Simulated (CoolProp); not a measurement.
R1234ze(E) at 293.15 K and 13.5 MPa is throttled through a valve to 4.48 MPa with no heat exchange. Each further row changes one setting.

The numbers come from the reference Helmholtz-energy equation of state, Thol 2016 in CoolProp.

```tsv
case	temperature change (K)	final density (kg/m³)
as stated	+1.9	1190
outlet pressure 1.34 MPa	+2.3	1180
outlet pressure 5.82 MPa	+1.6	1200
```
